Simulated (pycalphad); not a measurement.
**Phase fractions of Al-2.529Si-1.082C (wt.%)**

All values are pycalphad results on the COST 507 light-alloy database (1999) (1 atm), not direct measurements. These are 1990s assessments: newer ones move some temperatures and phases. Amounts are mole fractions of atoms.

| T (K) | liquid | AL4C3 | AL8SIC7 | fcc | AL4SIC4 | diamond (Si) |
|---|---|---|---|---|---|---|
| 1850 | 0.956 | 0.044 | - | - | - | - |
| 1800 | 0.951 | 0.049 | - | - | - | - |
| 1750 | 0.949 | 0.051 | - | - | - | - |
| 1700 | 0.947 | 0.053 | - | - | - | - |
| 1650 | 0.946 | 0.054 | - | - | - | - |
| 1600 | 0.945 | 0.055 | - | - | - | - |
| 1550 | 0.944 | 0.056 | - | - | - | - |
| 1500 | 0.944 | 0.056 | - | - | - | - |
| 1450 | 0.944 | 0.056 | - | - | - | - |
| 1400 | 0.944 | 0.056 | - | - | - | - |
| 1350 | 0.944 | 0.056 | - | - | - | - |
| 1300 | 0.944 | 0.056 | - | - | - | - |
| 1250 | 0.944 | 0.056 | - | - | - | - |
| 1200 | 0.944 | 0.056 | - | - | - | - |
| 1150 | 0.944 | 0.056 | - | - | - | - |
| 1100 | 0.944 | 0.047 | 0.009 | - | - | - |
| 1050 | 0.945 | - | 0.055 | - | - | - |
| 1000 | 0.945 | - | 0.055 | - | - | - |
| 950 | 0.945 | - | 0.055 | - | - | - |
| 900 | 0.325 | - | 0.055 | 0.620 | - | - |
| 850 | - | - | - | 0.942 | 0.054 | 0.004 |
| 800 | - | - | - | 0.937 | 0.054 | 0.009 |
| 750 | - | - | - | 0.934 | 0.054 | 0.012 |
| 700 | - | - | - | [?] | 0.054 | [?] |
| 650 | - | - | 0.055 | 0.926 | - | 0.019 |
| 600 | - | - | 0.055 | 0.925 | - | 0.020 |
| 550 | - | - | 0.055 | 0.925 | - | 0.020 |
| 500 | - | - | 0.055 | 0.925 | - | 0.020 |

**Question.** Some entries are withheld; supply them.

**Answer.** 
- 700, fcc: 0.931
- 700, diamond (Si): 0.015

Database names, with the compositions (at.%) that they take in these runs: AL4C3: Al 57 C 43; AL8SIC7: Al 50 C 44 Si 6; AL4SIC4: Al 44 C 44 Si 11.
